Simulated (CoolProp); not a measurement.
The fluid at 298.15 K and 0.084 MPa is compressed adiabatically to 0.63 MPa with isentropic efficiency 0.85. The same conditions are run with several fluids, on thermodynamics alone (safety and materials aside).

Computed with CoolProp (reference Helmholtz-energy equation of state of each fluid (CF3OCH3 (HFE-143m): Akasaka 2012; R1234ze(E): Thol 2016; trans-2-butene: Lemmon 2005; c-C4F8 (RC318): Platzer 1990; chloromethane (R40): Thol 2014)). The equations of Platzer and Polt are older, rougher fits.

```json
[
 {"fluid": "CF3OCH3 (HFE-143m)", "work (kJ/kg)": "61.7", "final temperature (K)": "367.8", "final density (kg/m³)": "22.2"},
 {"fluid": "R1234ze(E)", "work (kJ/kg)": "53.7", "final temperature (K)": "362.5", "final density (kg/m³)": "25.8"},
 {"fluid": "trans-2-butene", "work (kJ/kg)": "109", "final temperature (K)": "370.6", "final density (kg/m³)": "12.7"},
 {"fluid": "c-C4F8 (RC318)", "work (kJ/kg)": "29.0", "final temperature (K)": "340.5", "final density (kg/m³)": "51.4"},
 {"fluid": "chloromethane (R40)", "work (kJ/kg)": "139", "final temperature (K)": "453.9", "final density (kg/m³)": "8.65"}
]
```
